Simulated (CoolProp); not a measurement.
Vapour-liquid equilibrium of R125 (1) + CF3OCH3 (HFE-143m) (2) at -1.75 °C; x and y are mole fractions of (1).

The numbers come from the multi-fluid Helmholtz-energy mixture model, Lemmon 2005 and Akasaka 2012; pair parameters Bell 2016 in CoolProp.

| x | bubble pressure, mixture model (kPa) | bubble pressure, Raoult's law (kPa) | y, mixture model | y, Raoult's law |
|---|---|---|---|---|
| 0.05 | 257.8 | 260.7 | 0.106 | 0.122 |
| 0.15 | 292.8 | 300.0 | ? | 0.317 |
| 0.25 | 329.5 | 339.4 | 0.435 | 0.467 |
| 0.35 | 367.5 | 378.7 | 0.556 | 0.586 |
| 0.45 | 406.5 | 418.0 | 0.657 | 0.683 |
| 0.55 | ? | 457.3 | ? | 0.763 |
| 0.65 | 487.1 | 496.6 | 0.813 | 0.830 |
| 0.75 | 528.3 | 535.9 | 0.875 | 0.888 |
| 0.85 | 570.1 | 575.2 | ? | 0.937 |
| 0.95 | 612.6 | 614.6 | 0.978 | 0.980 |

Problem. Some entries are withheld; supply them.

Solution. 
- 0.15, y, mixture model: 0.287
- 0.55, bubble pressure, mixture model (kPa): 446.5
- 0.55, y, mixture model: 0.741
- 0.85, y, mixture model: 0.929

The largest gap from Raoult's law is -3.0 % in bubble pressure, at x = 0.35. No azeotrope shows between x = 0.05 and 0.95.

The pair parameters rest on a limited set of measurements; away from them the model extrapolates.
